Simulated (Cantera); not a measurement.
# Silicon carbide growth: SiCl4 + C2H4 + H2

A closed system holds: 1 mol SiCl4, 0.14 mol C2H4, 1.3 mol H2.

Method: chemical equilibrium by Gibbs-energy minimisation in Cantera with the NASA 1993 tables (ideal gas, pure condensed phases). Candidate condensed phases: C, C6H6, C7H8, C8H18, Si, SiC; 109 gas species. The tables' values for SiCl3 are old estimates. Equilibrium is a limit: real reactors are often held back by kinetics, nucleation or transport.

Stable condensed phases:

```
T in K \ P in Pa
            100    200    400    790   1600   3200   6300  13000  25000  50000 100000
   2323       A      A      A      A      A      A      A      A      A      A      A
   2173       A      A      A      A      A      A      A      A      A      A      A
   2023       B      B      B      B      B      B      B      B      B      B      B
   1873       B      B      B      B      B      B      B      B      B      B      B
   1723       B      B      B      B      B      B      B      B      B      B      B
   1573       C      C      C      C      C      C      C      C      C      C      C
   1423       C      C      C      C      C      C      C      C      C      C      B
   1273       C      C      C      C      C      C      C      B      B      B      B
   1123       C      C      C      C      B      B      B      B      B      B      B
    973       B      B      B      B      B      B      B      B      B      B      B
```

A: C; B: C + SiC; C: SiC.
